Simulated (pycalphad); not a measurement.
Source of the numbers: pycalphad with the COST 507 light-alloy database (1999); pressure 1 atm. The data set is of 1999 and partly superseded. Kinetics are ignored, which matters at the lower temperatures.

Molar enthalpy of Si-68.14Ti (wt.%) in equilibrium (SER reference):

| T (°C) | H (kJ/mol) | phases |
|---|---|---|
| 2327 | 41.59 | liquid |
| 2227 | 37.81 | liquid |
| 2127 | 34.03 | liquid |
| 2077 | 32.14 | liquid |
| 2027 | 24.05 | liquid + SI3TI5 |
| 1927 | 7.18 | liquid + SI3TI5 |
| 1877 | -20.86 | SI4TI5 + SI3TI5 |
| 1827 | -22.70 | SI4TI5 + SI3TI5 |
| 1727 | -26.36 | SI4TI5 + SI3TI5 |
| 1627 | -29.98 | SI4TI5 + SI3TI5 |
| 1527 | -33.55 | SI4TI5 + SI3TI5 |
| 1427 | -37.08 | SI4TI5 + SI3TI5 |
| 1327 | -40.58 | SI4TI5 + SI3TI5 |
| 1227 | -43.99 | SI4TI5 + SI3TI5 |
| 1127 | -47.33 | SI4TI5 + SI3TI5 |
| 1027 | -50.59 | SI4TI5 + SI3TI5 |
| 927 | -53.77 | SI4TI5 + SI3TI5 |
| 827 | -56.88 | SI4TI5 + SI3TI5 |
| 727 | -59.91 | SI4TI5 + SI3TI5 |
| 627 | -62.87 | SI4TI5 + SI3TI5 |
| 527 | -65.76 | SI4TI5 + SI3TI5 |
| 427 | -68.57 | SI4TI5 + SI3TI5 |
| 327 | -71.30 | SI4TI5 + SI3TI5 |
| 227 | -73.95 | SI4TI5 + SI3TI5 |

Cooling from 2077 °C to 1877 °C, across the freezing range, releases 53.0 kJ/mol, or 1360 J/g. The slope is 38 J/(mol K) in the liquid and 37 J/(mol K) just below the solidus, where it includes any heat of precipitation. Liquidus 2050 °C, solidus 1919 °C. Changes were sought between steps of 50 K, so a narrower field can be missed.

Database names, with the compositions (at.%) that they take in these runs: SI3TI5: Ti 60-62 Si 38-40; SI4TI5: Ti 56 Si 44.
